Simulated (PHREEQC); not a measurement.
0.058 g of hydrous ferric oxide (600 m²/g; 0.2 weak and 0.005 strong sites per Fe, Dzombak-Morel constants, diffuse double layer) in 1 kg of water with 0.1 mol/kgw of an inert sodium salt and 1.7e-06 mol ZnSO4, 3.7e-07 mol CdCl2 and 1.2e-06 mol NiCl2, at 25 °C; the pH is set by adding NaOH or the inert anion's acid. O2 is buffered at 0.21 atm. CO2 from the air is kept out. Nothing may precipitate in this run.

All values are PHREEQC results (ion-association model, wateq4f.dat), not measurements.

```csv
pH,S sorbed (%),Zn sorbed (%),Cd sorbed (%)
3,94.2,0.0,0.0
3.38,94.0,0.0,0.0
3.75,93.2,0.0,0.0
4.12,91.3,0.0,0.0
4.5,87.2,0.1,0.0
4.88,78.8,0.2,0.1
5.25,64.2,1.1,0.3
5.62,43.4,4.6,1.3
6,22.4,16.9,5.3
6.38,8.9,42.8,16.9
6.75,3.0,70.1,38.7
7.12,0.9,87.6,65.0
7.5,0.2,96.0,86.3
7.88,0.1,99.0,96.3
8.25,0.0,99.7,99.2
8.62,0.0,99.9,99.8
9,0.0,99.9,100.0
```

The oxide is taken as insoluble; below pH 4 it would dissolve.
